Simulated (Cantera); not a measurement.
A perfectly stirred reactor is fed with C₂H₆ : O₂ : N₂ = 0.029 : 0.021 : 1 (molar parts), equivalence ratio 4.8, at 1000000 Pa; it is held at 1125 K, and followed from long to short residence time.

Model: GRI-Mech 3.0 (53 species, 325 reactions), integrated in Cantera. GRI-Mech 3.0 stops at C3 and has no aromatics, soot or wall deposition, so with more carbon than oxygen in the feed, carbon stays in small species such as C2H2 where larger ones or solid carbon would form. The temperature is held fixed by assumption; the heat of reaction is taken as removed at once.

x: mole fraction; the columns are a selection and need not sum to one.

```csv
τ (s),x C₂H₆,x O₂,x O,x HO₂,x NO₂,x C₂H₄
8.2,0.000897,9.64e-5,9.21e-11,9.45e-8,<1e-12,0.00716
2.7,0.00117,0.000171,2.55e-10,2.58e-7,1.18e-12,0.00762
0.87,0.00160,0.000306,6.98e-10,6.96e-7,2.25e-12,0.00813
0.28,0.00230,0.000552,1.81e-9,1.83e-6,3.61e-12,0.00879
0.092,0.00342,0.000994,4.32e-9,4.61e-6,5.39e-12,0.00954
0.030,0.00507,0.00182,9.69e-9,1.14e-5,8.38e-12,0.0102
0.0098,0.00730,0.00337,2.04e-8,2.69e-5,1.32e-11,0.0106
0.0032,0.0105,0.00664,3.76e-8,6.12e-5,1.46e-11,0.0107
0.0010,0.0276,0.0200,3.31e-11,?,<1e-12,?
0.00034,0.0276,0.0200,1.36e-11,2.48e-6,<1e-12,5.43e-6
0.00011,0.0276,0.0200,7.44e-12,?,<1e-12,?
```

### Question
What belongs in the gaps?

### Answer

- 0.0010, x HO₂: 6.75e-6
- 0.0010, x C₂H₄: 4.32e-5
- 0.00011, x HO₂: 7.24e-7
- 0.00011, x C₂H₄: 1.07e-6
